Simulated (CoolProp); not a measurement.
A single-stage vapour-compression cycle with the fluid: evaporating at 289.15 K (dew point), condensing at 355.15 K (bubble point), superheat 2 K, subcooling 0 K, compressor efficiency 0.8, no pressure losses. The same conditions are run with several fluids, on thermodynamics alone (safety and materials aside).

The numbers come from the reference Helmholtz-energy equation of state of each fluid (R1234yf: Lemmon 2022; trans-2-butene: Lemmon 2005; n-perfluorobutane: Gao 2022; R1336mzz(Z): McLinden 2020; R124: de Vries 1995; neopentane: Lemmon 2006) in CoolProp.

Problem. Rank R1234yf, trans-2-butene, n-perfluorobutane, R1336mzz(Z), R124, neopentane by cooling COP, highest first.

Solution. trans-2-butene (2.47), R1336mzz(Z) (2.30), neopentane (2.15), R124 (2.10), R1234yf (1.49), n-perfluorobutane (0.790)

```json
[
 {"fluid": "R1234yf", "pressure ratio": "4.99", "discharge temperature (K)": "360.4", "refrigerating effect (kJ/kg)": "50.9", "volumetric capacity (kJ/m³)": "1460"},
 {"fluid": "trans-2-butene", "pressure ratio": "5.95", "discharge temperature (K)": "362.1", "refrigerating effect (kJ/kg)": "230", "volumetric capacity (kJ/m³)": "990"},
 {"fluid": "n-perfluorobutane", "pressure ratio": "6.09", "discharge temperature (K)": "355.2", "refrigerating effect (kJ/kg)": "13.7", "volumetric capacity (kJ/m³)": "288"},
 {"fluid": "R1336mzz(Z)", "pressure ratio": "8.88", "discharge temperature (K)": "355.1", "refrigerating effect (kJ/kg)": "90.1", "volumetric capacity (kJ/m³)": "322"},
 {"fluid": "R124", "pressure ratio": "5.73", "discharge temperature (K)": "359.1", "refrigerating effect (kJ/kg)": "73.2", "volumetric capacity (kJ/m³)": "1300"},
 {"fluid": "neopentane", "pressure ratio": "6.05", "discharge temperature (K)": "355.1", "refrigerating effect (kJ/kg)": "151", "volumetric capacity (kJ/m³)": "603"}
]
```

The compression ends wet for: n-perfluorobutane; R1336mzz(Z); neopentane.
